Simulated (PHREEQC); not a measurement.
Na2CO3 is added in steps, without added water, to 1 kg of water holding 0.018 mol KH2PO4, 3.4e-05 mol H2SO4 and 1.6e-05 mol H4SiO4, at 25 °C. Oxygen alone is held at its pressure in air (log pO2 = -0.68). No CO2 enters from the air. Solids allowed: Chalcedony. Others were left out.

Base run: PHREEQC, ion-association model, phreeqc.dat. Each further column changes one thing. The table gives H3SiO4- (mol/kgw).

```
Na2CO3 added (mol)      base  H4SiO4 replaced by (NH4)2SiF6 at the same molality  diluted 10-fold with water  temperature from 25 to 45 °C  no solid may form
------------------  --------  --------------------------------------------------  --------------------------  ----------------------------  -----------------
0                   7.94e-11                                            5.74e-11                           …                      1.58e-10           7.94e-11
0.003125             8.52e-9                                             8.39e-9                           …                       1.40e-8            8.52e-9
0.009375             3.60e-8                                             3.56e-8                     1.37e-6                       5.87e-8            3.60e-8
0.0125               7.03e-8                                                   …                     1.41e-6                       1.14e-7            7.03e-8
0.01875              1.39e-6                                             1.32e-6                     1.45e-6                       1.57e-6            1.39e-6
0.02187              4.07e-6                                             4.00e-6                     1.46e-6                       4.07e-6            4.07e-6
0.02813              7.23e-6                                                   …                     1.48e-6                       7.06e-6            7.23e-6
0.03125              8.18e-6                                                   …                     1.48e-6                       7.96e-6            8.18e-6
0.0375               9.49e-6                                             9.45e-6                     1.49e-6                       9.19e-6            9.49e-6
0.04063              9.96e-6                                             9.93e-6                     1.49e-6                       9.64e-6            9.96e-6
0.04688              1.07e-5                                             1.07e-5                     1.50e-6                       1.03e-5            1.07e-5
0.05                 1.10e-5                                             1.09e-5                     1.50e-6                             …            1.10e-5
```

Question: What belongs in the gaps?

Answer: 
- 0, diluted 10-fold with water: 1.92e-11
- 0.003125, diluted 10-fold with water: 9.61e-7
- 0.0125, H4SiO4 replaced by (NH4)2SiF6 at the same molality: 6.93e-8
- 0.02813, H4SiO4 replaced by (NH4)2SiF6 at the same molality: 7.17e-6
- 0.03125, H4SiO4 replaced by (NH4)2SiF6 at the same molality: 8.13e-6
- 0.05, temperature from 25 to 45 °C: 1.06e-5

 SiF6-2 is the database's only silicon fluoride. At this temperature some constants are extrapolated from 25 °C, and those without enthalpy data are left unchanged.
